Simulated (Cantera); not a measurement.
Cantera with NASA thermochemical tables; ideal gases at 1 bar, condensed phases pure. Values are per mole of reaction as written; species without (g) are pure solids or liquids, kept so even where they would boil at 1 bar. NbO: taken at fixed stoichiometry.

2 Nb + 5 N₂O(g) → Nb₂O₅ + 10 N(g)

```json
[
 {"T (K)": "2100", "ΔH° (kJ)": "2628.5", "ΔS° (J/K)": "683.7", "ΔG° (kJ)": "1192.7", "log10 K": "-29.67"},
 {"T (K)": "2150", "ΔH° (kJ)": "2632.2", "ΔS° (J/K)": "685.4", "ΔG° (kJ)": "1158.5", "log10 K": "-28.14"},
 {"T (K)": "2200", "ΔH° (kJ)": "2635.8", "ΔS° (J/K)": "687.1", "ΔG° (kJ)": "1124.2", "log10 K": "-26.69"},
 {"T (K)": "2250", "ΔH° (kJ)": "2639.2", "ΔS° (J/K)": "688.7", "ΔG° (kJ)": "1089.8", "log10 K": "-25.30"},
 {"T (K)": "2300", "ΔH° (kJ)": "2642.7", "ΔS° (J/K)": "690.2", "ΔG° (kJ)": "1055.3", "log10 K": "-23.97"},
 {"T (K)": "2350", "ΔH° (kJ)": "(withheld)", "ΔS° (J/K)": "(withheld)", "ΔG° (kJ)": "(withheld)", "log10 K": "(withheld)"},
 {"T (K)": "2400", "ΔH° (kJ)": "2649.2", "ΔS° (J/K)": "692.9", "ΔG° (kJ)": "986.1", "log10 K": "-21.46"},
 {"T (K)": "2450", "ΔH° (kJ)": "2652.4", "ΔS° (J/K)": "694.2", "ΔG° (kJ)": "951.5", "log10 K": "-20.28"},
 {"T (K)": "2500", "ΔH° (kJ)": "2655.4", "ΔS° (J/K)": "695.5", "ΔG° (kJ)": "916.7", "log10 K": "-19.15"},
 {"T (K)": "2550", "ΔH° (kJ)": "(withheld)", "ΔS° (J/K)": "(withheld)", "ΔG° (kJ)": "(withheld)", "log10 K": "(withheld)"},
 {"T (K)": "2600", "ΔH° (kJ)": "2661.2", "ΔS° (J/K)": "697.8", "ΔG° (kJ)": "847.0", "log10 K": "-17.02"}
]
```

Problem. Fill in the missing entries.

Solution. 
- 2350, ΔH° (kJ): 2646.0
- 2350, ΔS° (J/K): 691.6
- 2350, ΔG° (kJ): 1020.8
- 2350, log10 K: -22.69
- 2550, ΔH° (kJ): 2658.4
- 2550, ΔS° (J/K): 696.7
- 2550, ΔG° (kJ): 881.9
- 2550, log10 K: -18.06
